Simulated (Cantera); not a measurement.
Feed: 1 mol SiO₂, 0.65 mol CO, 0.58 mol N₂.

These are equilibrium values from Cantera (NASA tables, ideal gas, pure condensed phases), not measurements of a reactor. Candidate condensed phases: C, Si, SiC, SiO₂, Si₂N₂O, Si₃N₄; 34 gas species. N₂ is the only nitrogen source here; it is nearly inert below about 1500 K, so the nitride shown seldom forms there in practice. Mutual solubility and eutectic melting of coexisting phases are not modelled. The tables hold silica as quartz up to 1696 K and as liquid above; real silica turns to tridymite and cristobalite and melts near 1996 K. Equilibrium is a limit: real reactors are often held back by kinetics, nucleation or transport.

**Question.** What condenses at these points (T in °C, P in Pa): (1375, 240000); (1425, 750); (1225, 180); (1025, 1000000); (1325, 42); (1075, 1000000)?

**Answer.** 
```
T (°C)  P in Pa  condensed phases  Si condensed (%)
------  -------  ----------------  ----------------
1375     240000     SiO₂ + Si₂N₂O             100.0
1425        750              SiO₂              99.7
1225        180              SiO₂              99.9
1025    1000000          C + SiO₂             100.0
1325         42              SiO₂              99.6
1075    1000000          C + SiO₂             100.0
```
